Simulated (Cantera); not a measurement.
Source: NASA polynomial tables (part measured, part estimated), evaluated in Cantera. Values are per mole of reaction as written; species without (g) are pure solids or liquids, kept so even where they would boil at 1 bar.

Task: Between 448 and 798 K, where is each reaction favourable under standard conditions?
- 2 Hg + O2(g) = 2 HgO
- Zr + O2(g) = ZrO2
- 1.333 Fe + O2(g) = 0.6667 Fe2O3

Result: 
- 2 Hg + O2(g) = 2 HgO: ΔG° is -85 kJ at 448 K and -12 kJ at 798 K; it stays negative (K > 1). ΔH° is -172 kJ and ΔS° -201 J/K at 798 K.
- Zr + O2(g) = ZrO2: ΔG° is -1011 kJ at 448 K and -945 kJ at 798 K; it stays negative (K > 1). ΔH° is -1093 kJ and ΔS° -185 J/K at 798 K.
- 1.333 Fe + O2(g) = 0.6667 Fe2O3: ΔG° is -468 kJ at 448 K and -408 kJ at 798 K; it stays negative (K > 1). ΔH° is -541 kJ and ΔS° -167 J/K at 798 K.
